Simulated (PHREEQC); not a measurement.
PHREEQC input (ion-association model, phreeqc.dat):

```
SOLUTION 1
  temp 25
  units mol/kgw
  pH 7 charge
  N(5) 0.149
  Pb 0.0012
  Zn 0.0033
END
```

Output:

```
Initial solution 1.

-----------------------------Solution composition------------------------------

	Elements           Molality       Moles

	N(5)              1.490e-01   1.490e-01
	Pb                1.200e-03   1.200e-03
	Zn                3.300e-03   3.300e-03

----------------------------Description of solution----------------------------

                                       pH  =   0.946      Charge balance
                                       pe  =   4.000
    Specific Conductance (µS/cm,  25°C)  = 48366
                        Density (g/cm³)  =   1.00252
                               Volume (L)  =   1.00731
                        Activity of water  =   0.995
                 Ionic strength (mol/kgw)  =   1.525e-01
                       Mass of water (kg)  =   1.000e+00
                 Total alkalinity (eq/kg)  =  -1.400e-01
                       Temperature (°C)  =  25.00
                  Electrical balance (eq)  =  -7.817e-16
 Percent error, 100*(Cat-|An|)/(Cat+|An|)  =  -0.00
                               Iterations  =   7
                                  Total H  = 1.111524e+02
                                  Total O  = 5.595322e+01

----------------------------Distribution of species----------------------------

                                               Log       Log       Log    mole V
   Species          Molality    Activity  Molality  Activity     Gamma  cm³/mol

   H+              1.400e-01   1.132e-01    -0.854    -0.946    -0.092      0.00
   OH-             1.221e-13   8.900e-14   -12.913   -13.051    -0.137     -3.60
   H2O             5.551e+01   9.950e-01     1.744    -0.002     0.000     18.07
H(0)          1.750e-13
   H2              8.752e-14   9.065e-14   -13.058   -13.043     0.015     28.61
N(5)          1.490e-01
   NO3-            1.485e-01   1.066e-01    -0.828    -0.972    -0.144     29.84
   PbNO3+          4.895e-04   3.714e-04    -3.310    -3.430    -0.120     (0)
O(0)          0.000e+00
   O2              0.000e+00   0.000e+00   -66.314   -66.299     0.015     30.40
Pb            1.200e-03
   Pb+2            7.105e-04   2.355e-04    -3.148    -3.628    -0.480    -14.72
   PbNO3+          4.895e-04   3.714e-04    -3.310    -3.430    -0.120     (0)
   PbOH+           5.321e-11   4.037e-11   -10.274   -10.394    -0.120     (0)
   Pb2OH+3         2.554e-12   2.128e-13   -11.593   -12.672    -1.079     (0)
   Pb(OH)2         1.333e-19   1.381e-19   -18.875   -18.860     0.015     (0)
   Pb(OH)3-        1.838e-29   1.394e-29   -28.736   -28.856    -0.120     (0)
   Pb3(OH)4+2      3.105e-31   1.029e-31   -30.508   -30.988    -0.480     (0)
   Pb(OH)4-2       8.475e-40   2.809e-40   -39.072   -39.551    -0.480     (0)
Zn            3.300e-03
   Zn+2            3.300e-03   1.079e-03    -2.481    -2.967    -0.485    -24.57
   ZnOH+           1.371e-11   1.041e-11   -10.863   -10.983    -0.120     (0)
   Zn(OH)2         1.014e-18   1.051e-18   -17.994   -17.979     0.015     (0)
   Zn(OH)3-        3.850e-29   2.921e-29   -28.415   -28.534    -0.120     (0)
   Zn(OH)4-2       1.228e-40   0.000e+00   -39.911   -40.390    -0.480     (0)

------------------------------Saturation indices-------------------------------

  Phase               SI** log IAP   log K(298 K,   1 atm)

  H2(g)            -9.94    -13.04   -3.10  H2
  H2O(g)           -1.50     -0.00    1.50  H2O
  O2(g)           -63.41    -66.30   -2.89  O2
  Pb(OH)2          -9.89     -1.74    8.15  Pb(OH)2
  Zn(OH)2(e)      -12.58     -1.08   11.50  Zn(OH)2

**For a gas, SI = log10(fugacity). Fugacity = pressure * phi / 1 atm.
  For ideal gases, phi = 1.
```

This is a speciation only: nothing precipitates in the calculation. Rows of some solids may be left out of the saturation table. The pe isn't typed and stays at its default of 4, so the indices of metals, sulfur and redox gases mean little.
